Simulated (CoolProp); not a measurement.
A simple Rankine cycle with R1234ze(Z): condensing at 328.15 K, boiler at 1.67 MPa, turbine inlet 439 K, turbine efficiency 0.65, pump efficiency 0.8, no recuperator. Each further row changes one setting.

Computed with CoolProp (reference Helmholtz-energy equation of state, Akasaka 2019).

```tsv
case	thermal efficiency (%)	net work (kJ/kg)	heat in (kJ/kg)	turbine exit temperature (K)	volume ratio over the turbine
as stated	7.6	21.5	285	403.4	(withheld)
condensing temperature 320.15 K	8.6	25.4	295	398.3	4.86
boiler pressure 1.17 MPa	(withheld)	16.7	(withheld)	414.8	2.63
turbine efficiency 0.55	6.3	18.0	285	(withheld)	3.91
```

Problem. Some entries are withheld; supply them.

Solution. 
- as stated, volume ratio over the turbine: 3.87
- boiler pressure 1.17 MPa, thermal efficiency (%): 5.7
- boiler pressure 1.17 MPa, heat in (kJ/kg): 292
- turbine efficiency 0.55, turbine exit temperature (K): 406.7
